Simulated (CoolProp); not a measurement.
A simple Rankine cycle with R1234ze(Z): condensing at 317.15 K, boiler at 1.59 MPa, turbine inlet 385.9 K, turbine efficiency 0.65, pump efficiency 0.6, no recuperator. Each further row changes one setting.

Computed with CoolProp (reference Helmholtz-energy equation of state, Akasaka 2019).

```tsv
case	thermal efficiency (%)	net work (kJ/kg)	heat in (kJ/kg)	turbine exit temperature (K)	volume ratio over the turbine
as stated	8.5	19.9	234	337.8	5.53
turbine inlet 405.9 K	8.6	22.4	260	361.7	5.26
condensing temperature 309.15 K	9.5	23.3	244	332.3	7.09
boiler pressure 1.11 MPa	7.0	17.2	246	353.1	3.55
turbine efficiency 0.55	7.1	16.6	234	341.2	5.61
```
